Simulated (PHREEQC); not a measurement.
PHREEQC input (ion-association model, phreeqc.dat):

```
SOLUTION 1
  temp 20
  units mol/kgw
  pH 7 charge
  S(6) 0.0835
  Zn 0.0085
  Cl 0.11
  Na 0.11
  Mn(2) 0.075
END
```

Output (species under 1e-12 mol/kgw left out):

```
Initial solution 1.

-----------------------------Solution composition------------------------------

	Elements           Molality       Moles

	Cl                1.100e-01   1.100e-01
	Mn(2)             7.500e-02   7.500e-02
	Na                1.100e-01   1.100e-01
	S(6)              8.350e-02   8.350e-02
	Zn                8.500e-03   8.500e-03

----------------------------Description of solution----------------------------

                                       pH  =   5.921      Charge balance
                                       pe  =   4.000
    Specific Conductance (µS/cm,  20°C)  = 15487
                        Density (g/cm³)  =   1.01484
                               Volume (L)  =   1.00422
                        Activity of water  =   0.994
                 Ionic strength (mol/kgw)  =   3.081e-01
                       Mass of water (kg)  =   1.000e+00
                 Total alkalinity (eq/kg)  =   5.772e-15
                       Temperature (°C)  =  20.00
                  Electrical balance (eq)  =   6.126e-11
 Percent error, 100*(Cat-|An|)/(Cat+|An|)  =   0.00
                               Iterations  =   7
                                  Total H  = 1.110124e+02
                                  Total O  = 5.584022e+01

----------------------------Distribution of species----------------------------

                                               Log       Log       Log    mole V
   Species          Molality    Activity  Molality  Activity     Gamma  cm³/mol

   H+              1.533e-06   1.200e-06    -5.814    -5.921    -0.106      0.00
   OH-             8.419e-09   5.672e-09    -8.075    -8.246    -0.172     -3.52
   H2O             5.551e+01   9.941e-01     1.744    -0.003     0.000     18.05
Cl            1.100e-01
   Cl-             1.041e-01   7.138e-02    -0.983    -1.146    -0.164     18.37
   MnCl+           5.386e-03   3.839e-03    -2.269    -2.416    -0.147     -4.21
   ZnCl+           2.492e-04   1.714e-04    -3.604    -3.766    -0.163    -19.94
   MnCl2           1.114e-04   1.196e-04    -3.953    -3.922     0.031     92.48
   ZnCl2           1.169e-05   1.255e-05    -4.932    -4.901     0.031    112.53
   MnCl3-          3.300e-06   2.352e-06    -5.482    -5.629    -0.147     44.73
   ZnOHCl          2.036e-06   2.186e-06    -5.691    -5.660     0.031     (0)
   ZnCl3-          1.418e-06   9.752e-07    -5.848    -6.011    -0.163     14.54
   ZnCl4-2         1.298e-07   3.351e-08    -6.887    -7.475    -0.588    147.24
Mn(2)         7.500e-02
   Mn+2            4.545e-02   1.320e-02    -1.342    -1.879    -0.537    -17.25
   MnSO4           2.405e-02   2.581e-02    -1.619    -1.588     0.031     24.92
   MnCl+           5.386e-03   3.839e-03    -2.269    -2.416    -0.147     -4.21
   MnCl2           1.114e-04   1.196e-04    -3.953    -3.922     0.031     92.48
   MnCl3-          3.300e-06   2.352e-06    -5.482    -5.629    -0.147     44.73
   MnOH+           2.606e-07   1.857e-07    -6.584    -6.731    -0.147     (0)
Na            1.100e-01
   Na+             1.038e-01   7.592e-02    -0.984    -1.120    -0.136     -1.06
   NaSO4-          6.186e-03   4.464e-03    -2.209    -2.350    -0.142     18.64
S(6)          8.350e-02
   SO4-2           4.828e-02   1.212e-02    -1.316    -1.917    -0.600     15.68
   MnSO4           2.405e-02   2.581e-02    -1.619    -1.588     0.031     24.92
   NaSO4-          6.186e-03   4.464e-03    -2.209    -2.350    -0.142     18.64
   ZnSO4           2.840e-03   3.049e-03    -2.547    -2.516     0.031     22.58
   Zn(SO4)2-2      1.071e-03   3.123e-04    -2.970    -3.505    -0.535    -13.12
   HSO4-           1.729e-06   1.270e-06    -5.762    -5.896    -0.134     40.36
Zn            8.500e-03
   Zn+2            4.324e-03   1.116e-03    -2.364    -2.952    -0.588    -24.06
   ZnSO4           2.840e-03   3.049e-03    -2.547    -2.516     0.031     22.58
   Zn(SO4)2-2      1.071e-03   3.123e-04    -2.970    -3.505    -0.535    -13.12
   ZnCl+           2.492e-04   1.714e-04    -3.604    -3.766    -0.163    -19.94
   ZnCl2           1.169e-05   1.255e-05    -4.932    -4.901     0.031    112.53
   ZnOHCl          2.036e-06   2.186e-06    -5.691    -5.660     0.031     (0)
   ZnCl3-          1.418e-06   9.752e-07    -5.848    -6.011    -0.163     14.54
   ZnOH+           9.383e-07   6.895e-07    -6.028    -6.161    -0.134     (0)
   ZnCl4-2         1.298e-07   3.351e-08    -6.887    -7.475    -0.588    147.24
   Zn(OH)2         8.986e-09   9.647e-09    -8.046    -8.016     0.031     (0)

------------------------------Saturation indices-------------------------------

  Phase               SI** log IAP   log K(293 K,   1 atm)

  H2(g)           -19.88    -22.97   -3.09  H2
  H2O(g)           -1.64     -0.00    1.63  H2O
  Halite           -3.83     -2.27    1.57  NaCl
  Hausmannite     -12.57     49.72   62.29  Mn3O4
  Manganite        -5.46     19.88   25.34  MnOOH
  O2(g)           -45.23    -48.09   -2.85  O2
  Pyrochroite      -5.24      9.96   15.20  Mn(OH)2
  Pyrolusite      -12.40     29.80   42.19  MnO2:H2O
  Zn(OH)2(e)       -2.62      8.88   11.50  Zn(OH)2

**For a gas, SI = log10(fugacity). Fugacity = pressure * phi / 1 atm.
  For ideal gases, phi = 1.
```

This is a speciation only: nothing precipitates in the calculation. Rows of some solids may be left out of the saturation table. The pe isn't typed and stays at its default of 4, so the indices of metals, sulfur and redox gases mean little.
